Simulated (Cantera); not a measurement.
## Dilute partial oxidation

An isothermal, constant-pressure homogeneous reactor starts with 1.08 % C2H6, 0.931 % O2, 98.0 % N2, equivalence ratio 4.1, at 1500 K and 2.70 bar.

Model: GRI-Mech 3.0 (53 species, 325 reactions), integrated in Cantera.

| t (s) | x C2H6 | x O2 | x CO2 | x C2H | x C2H4 |
|---|---|---|---|---|---|
| 2.00e-6 | 0.0108 | 0.00931 | 2.05e-10 | <1e-12 | 5.81e-7 |
| 9.25e-6 | 0.0106 | 0.00930 | 5.60e-8 | <1e-12 | 4.32e-5 |
| 4.28e-5 | 0.00872 | 0.00910 | 5.25e-6 | 4.70e-10 | 0.00160 |
| 0.000198 | 0.00138 | 0.00669 | 8.35e-5 | 3.40e-8 | 0.00570 |
| 0.000917 | 4.91e-5 | 0.00180 | 0.000406 | 2.10e-8 | 0.00120 |
| 0.00424 | 1.32e-5 | 0.000539 | 0.000530 | 5.97e-9 | 0.000230 |
| 0.0196 | 2.82e-6 | 0.000122 | 0.000613 | 1.86e-9 | 7.89e-5 |
| 0.0908 | 7.35e-7 | 1.15e-5 | 0.000707 | 8.21e-10 | 5.87e-5 |
| 0.420 | 5.22e-7 | 6.07e-9 | 0.000921 | 7.28e-10 | 5.90e-5 |
| 1.95 | 3.34e-7 | <1e-12 | 0.00127 | 7.22e-10 | 6.26e-5 |
| 9.00 | 1.61e-7 | <1e-12 | 0.00120 | 6.56e-10 | 6.46e-5 |
x: mole fraction; the columns are a selection and need not sum to one.

Equilibrium at this temperature and pressure: C2H6 5.03e-10, O2 <1e-12, CO2 5.31e-8, C2H 3.75e-12, C2H4 7.24e-7 (gas phase only).
